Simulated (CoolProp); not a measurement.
The fluid at 298.15 K and 0.00458 MPa flows at 1.4 m/s in a round tube of 10 mm bore and 1.5 µm roughness, fully developed (64/Re and Nu = 3.66 if laminar; Colebrook and Gnielinski if turbulent). The same conditions are run with several fluids, on thermodynamics alone (safety and materials aside).

The numbers come from the reference Helmholtz-energy equation of state of each fluid (ethanol: Schroeder 2014; C2F6 (R116): Lemmon 2006; R125: Lemmon 2005; R1234ze(E): Thol 2016) in CoolProp.

```
fluid        Reynolds number  Darcy friction factor  pressure drop (Pa/m)  heat-transfer coefficient (W/(m² K))  mass flow (kg/h)
-----------  ---------------  ---------------------  --------------------  ------------------------------------  ----------------
ethanol                  136                  0.470                  3.93                                  5.57            0.0338
C2F6 (R116)              253                  0.253                  6.33                                  5.40             0.101
R125                       …                  0.267                  5.81                                     …            0.0878
R1234ze(E)                 …                  0.268                  5.53                                  5.07                 …
```

Question: Fill in the missing entries.

Answer: 
- R125, Reynolds number: 240
- R125, heat-transfer coefficient (W/(m² K)): 5.12
- R1234ze(E), Reynolds number: 239
- R1234ze(E), mass flow (kg/h): 0.0835

Transport values come from each fluid's own correlations; those of C2F6 (R116), R1234ze(E) are estimates that may be off by 10 % or more.
